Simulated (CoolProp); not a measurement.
Values from CoolProp's reference Helmholtz-energy equation of state, Akasaka 2012.

Task: For CF3OCH3 (HFE-143m), give the phase and the density (kg/m³), cp (kJ/(kg K)), cv (kJ/(kg K)), isothermal compressibility (1/MPa) at 419.8 K and 5.14 bar; 419.8 K and 66.9 bar; 419.8 K and 72 bar.

Result: 
- 419.8 K and 5.14 bar: gas; density 15.3, cp 1.15, cv 1.05, isothermal compressibility 2.02
- 419.8 K and 66.9 bar: supercritical; density 445, cp 2.44, cv 1.15, isothermal compressibility 0.255
- 419.8 K and 72 bar: supercritical; density 499, cp 2.39, cv 1.15, isothermal compressibility 0.195
